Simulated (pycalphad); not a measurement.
All values are pycalphad results on the COST 507 light-alloy database (1999) (1 atm), not direct measurements. The database dates from 1999; later assessments differ in places, in temperatures and in the compounds included. Phase fractions are per mole of atoms.

Question: Give the equilibrium state of Mg-0.97Cu-0.4Si (at.%) at 530 K.

Answer: 
```
T = 530.00 K, P = 101325 Pa, N = 1 mol of atoms
G = -19678 J/mol, H = 5539 J/mol, S = 47.58 J/(mol K)  (SER reference)
chemical potentials (J/mol): Mg -19197, Cu -47038, Si -72101
phase             fraction      x(Mg)      x(Cu)      x(Si)
HCP_A3              0.9589     1.0000    1.4e-05   8.45e-10
CUMG2               0.0291     0.6667     0.3333       none
MG2SI               0.0120     0.6667       none     0.3333
```

Question: Give the equilibrium state of Mg-0.97Cu-0.4Si (at.%) at 770 K.

Answer: HCP_A3, fraction 0.929, with 0.04 Cu, <0.01 Si at.%; LIQUID, fraction 0.062, with 15.0 Cu, 1.5 Si at.%; MG2SI, fraction 0.009, with no Cu, 33.3 Si at.%.

Database names, with the compositions (at.%) that they take in these runs: MG2SI: Mg 67 Si 33; CUMG2: Mg 67 Cu 33. HCP_A3 is hcp. An entry "none" or "no" means that the model of the phase leaves that element out.
